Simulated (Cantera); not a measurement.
Input (Python, Cantera) and output of one run.

```python
import numpy as np
import cantera as ct

gas_names = """
    C CCL CCL2 CCL3 CCL4 CH CHCL CHCL3 CH2 CH2CL2 CH3 CH3CL CH4 C2 C2CL2 C2CL4 C2CL6 C2H C2HCL
    C2H2,acetylene C2H2,vinylidene C2H3,vinyl C2H4 C2H5 C2H6 C3 C3H3,propargyl C3H4,allene C3H4,propyne
    C3H4,cyclo- C3H5,allyl C3H6,propylene C3H6,cyclo- C3H7,n-propyl C3H7,i-propyl C3H8 C4 C4H2
    C4H4,1,3-cyclo- C4H6,butadiene C4H6,2-butyne C4H6,cyclo- C4H8,1-butene C4H8,cis2-buten
    C4H8,tr2-butene C4H8,isobutene C4H8,cyclo- C4H9,n-butyl C4H9,i-butyl C4H9,s-butyl C4H9,t-butyl
    C4H10,isobutane C4H10,n-butane C5 C5H6,1,3cyclo- C5H8,cyclo- C5H10,1-pentene C5H10,cyclo-
    C5H11,pentyl C5H11,t-pentyl C5H12,n-pentane C5H12,i-pentane CH3C(CH3)2CH3 C6H2 C6H5,phenyl C6H6
    C6H10,cyclo- C6H12,1-hexene C6H12,cyclo- C6H13,n-hexyl C7H7,benzyl C7H8 C7H14,1-heptene
    C7H15,n-heptyl C7H16,n-heptane C8H8,styrene C8H10,ethylbenz C8H16,1-octene C8H17,n-octyl
    C8H18,isooctane C8H18,n-octane C9H19,n-nonyl C10H8,naphthale C10H21,n-decyl C12H9,o-bipheny
    C12H10,bipheny CL CL2 H HCL H2 Si SiC SiC2 SiC4H12 SiCL SiCL2 SiCL3 SiCL4 SiH SiHCL3 SiH2 SiH2CL2
    SiH3 SiH3CL SiH4 Si2 Si2C Si3
""".split()
cond_names = """
    C(gr) C6H6(L) C7H8(L) C8H18(L),n-octa Si(cr) Si(L) SiC(b)
""".split()


def load(file, names, dense=False):
    # The tables refer to 1 bar. Condensed volumes are neglected.
    table = {s.name: s for s in ct.Species.list_from_file(file)}
    out = []
    for n in names:
        d = dict(table[n].input_data)
        d["thermo"] = dict(d["thermo"], **{"reference-pressure": 1e5})
        if dense:
            d["equation-of-state"] = {"model": "constant-volume", "density": "1e6 g/cm^3"}
        out.append(ct.Species.from_dict(d))
    return out


gas = ct.Solution(thermo="ideal-gas", species=load("nasa_gas.yaml", gas_names))
cond = {s.name: ct.Solution(thermo="fixed-stoichiometry", species=[s], name=s.name)
        for s in load("nasa_condensed.yaml", cond_names, dense=True)}
atoms = {
    'CH3SiCl3': {'C': 1, 'H': 3, 'Si': 1, 'CL': 3},
    'H2': {'H': 2},
}
top_T = {'C(gr)': 4500, 'SiC(b)': 3050}  # K; cautious upper limits of use, not melting points


def equilibrate(T, P, feed):
    n = {}
    for name, mol in feed.items():
        for a, k in atoms[name].items():
            n[a] = n.get(a, 0.0) + k * mol
    gas.TPX = T, P, n
    mass = sum(n.values()) * gas.mean_molecular_weight
    gas.equilibrate("TP")
    valid = [c for c in cond.values() if c.min_temp <= T <= top_T.get(c.name, c.max_temp)]
    mix = ct.Mixture([(gas, mass / gas.mean_molecular_weight)] + [(c, 0.0) for c in valid])
    mix.T, mix.P = T, P
    mix.equilibrate("TP", solver="vcs", rtol=1e-11, max_steps=5000)
    return mix


results = []
feed = {'CH3SiCl3': 1, 'H2': 86}  # mol
P = 970  # Pa
for T in [1875, 1925, 1975, 2025, 2075, 2125, 2175, 2225, 2275, 2325]:
    mix = equilibrate(T, P, feed)
    results.append((T, P, feed, dict(zip(mix.species_names, mix.species_moles))))
    x = sorted(zip(gas.X, gas.species_names), reverse=True)
    print(f"T = {T:g} K  P = {P:g} Pa  gas = {mix.phase_moles(0):.4g} mol")
    print("   x: " + "  ".join(f"{s} {v:.3e}" for v, s in x if v > 1e-06))
    print("   condensed (mol): " + ("  ".join(f"{mix.phase(i).name} {mix.phase_moles(i):.4g}"
          for i in range(1, mix.n_phases) if mix.phase_moles(i) > 1e-12) or "none"))
```

It prints:

```
T = 1875 K  P = 970 Pa  gas = 89.3 mol
   x: H2 9.599e-01  HCL 3.307e-02  H 6.521e-03  SiCL2 1.715e-04  CL 1.701e-04  C2H2,acetylene 1.175e-04  Si 5.030e-05  SiCL 9.443e-06  SiH 4.499e-06  CH4 3.366e-06  SiH2 2.569e-06
   condensed (mol): SiC(b) 0.9785
T = 1925 K  P = 970 Pa  gas = 89.45 mol
   x: H2 9.569e-01  HCL 3.289e-02  H 9.495e-03  CL 2.454e-04  SiCL2 1.951e-04  C2H2,acetylene 1.707e-04  Si 1.181e-04  SiCL 1.692e-05  SiH 9.266e-06  SiH2 4.293e-06  CH4 2.896e-06  Si2C 2.327e-06  SiC2 1.323e-06
   condensed (mol): SiC(b) 0.9687
T = 1975 K  P = 970 Pa  gas = 89.65 mol
   x: H2 9.526e-01  HCL 3.266e-02  H 1.356e-02  CL 3.474e-04  C2H2,acetylene 2.605e-04  Si 2.564e-04  SiCL2 2.125e-04  SiCL 2.838e-05  SiH 1.774e-05  SiH2 6.739e-06  Si2C 6.315e-06  SiC2 3.972e-06  CH4 2.593e-06
   condensed (mol): SiC(b) 0.9517
T = 2025 K  P = 970 Pa  gas = 89.93 mol
   x: H2 9.468e-01  HCL 3.239e-02  H 1.902e-02  Si 5.185e-04  CL 4.829e-04  C2H2,acetylene 4.144e-04  SiCL2 2.226e-04  SiCL 4.485e-05  SiH 3.181e-05  Si2C 1.577e-05  SiC2 1.164e-05  SiH2 9.994e-06  CH4 2.404e-06
   condensed (mol): SiC(b) 0.9216
T = 2075 K  P = 970 Pa  gas = 90.31 mol
   x: H2 9.390e-01  HCL 3.204e-02  H 2.621e-02  Si 9.882e-04  C2H2,acetylene 6.752e-04  CL 6.599e-04  SiCL2 2.262e-04  SiCL 6.751e-05  SiH 5.400e-05  Si2C 3.672e-05  SiC2 3.318e-05  SiH2 1.415e-05  CH4 2.282e-06  CH3 1.246e-06  Si2 1.147e-06
   condensed (mol): SiC(b) 0.8682
T = 2125 K  P = 970 Pa  gas = 90.84 mol
   x: H2 9.285e-01  H 3.553e-02  HCL 3.159e-02  Si 1.797e-03  C2H2,acetylene 1.106e-03  CL 8.869e-04  SiCL2 2.250e-04  SiCL 9.783e-05  SiC2 9.135e-05  SiH 8.779e-05  Si2C 8.075e-05  SiH2 1.932e-05  Si2 2.481e-06  CH4 2.193e-06  CH3 1.629e-06  C2H 1.181e-06
   condensed (mol): SiC(b) 0.7742
T = 2175 K  P = 970 Pa  gas = 91.56 mol
   x: H2 9.145e-01  H 4.740e-02  HCL 3.101e-02  Si 3.150e-03  C2H2,acetylene 1.796e-03  CL 1.173e-03  SiC2 2.420e-04  SiCL2 2.204e-04  Si2C 1.695e-04  SiH 1.379e-04  SiCL 1.376e-04  SiH2 2.565e-05  Si2 5.084e-06  C2H 3.005e-06  CH4 2.113e-06  CH3 2.107e-06  C4H2 1.434e-06
   condensed (mol): SiC(b) 0.6096
T = 2225 K  P = 970 Pa  gas = 92.58 mol
   x: H2 8.961e-01  H 6.226e-02  HCL 3.024e-02  Si 5.590e-03  C2H2,acetylene 2.629e-03  CL 1.525e-03  SiC2 5.900e-04  Si2C 3.569e-04  SiCL2 2.222e-04  SiH 2.198e-04  SiCL 1.970e-04  SiH2 3.471e-05  Si2 1.087e-05  C2H 6.776e-06  C4H2 3.145e-06  CH3 2.572e-06  CH4 1.942e-06
   condensed (mol): C(gr) 0.07036  SiC(b) 0.2973
T = 2275 K  P = 970 Pa  gas = 93.78 mol
   x: H2 8.745e-01  H 8.061e-02  HCL 2.943e-02  Si 7.963e-03  C2H2,acetylene 3.331e-03  CL 1.959e-03  SiC2 1.007e-03  Si2C 4.637e-04  SiH 2.818e-04  SiCL 2.285e-04  SiCL2 1.843e-04  SiH2 3.797e-05  Si2 1.524e-05  C2H 1.301e-05  C4H2 5.188e-06  CH3 2.904e-06  CH4 1.669e-06  C2H2,vinylidene 1.121e-06  C3 1.081e-06  SiC 1.034e-06
   condensed (mol): C(gr) 0.1371
T = 2325 K  P = 970 Pa  gas = 94.95 mol
   x: H2 8.516e-01  H 1.031e-01  HCL 2.868e-02  Si 8.148e-03  C2H2,acetylene 3.913e-03  CL 2.494e-03  SiC2 1.151e-03  Si2C 3.069e-04  SiH 2.602e-04  SiCL 1.923e-04  SiCL2 1.127e-04  SiH2 3.008e-05  C2H 2.277e-05  Si2 1.120e-05  C4H2 7.372e-06  CH3 3.147e-06  C3 2.481e-06  C2H2,vinylidene 1.610e-06  CH4 1.391e-06  SiC 1.387e-06  C 1.250e-06  C2HCL 1.113e-06
   condensed (mol): none
```

These are equilibrium values from Cantera (NASA tables, ideal gas, pure condensed phases), not measurements of a reactor. The feed counts by its element totals alone. The tables' values for SiCl are old estimates; treat these amounts as uncertain. Gases not in the tables: Si2H6 and higher silanes.
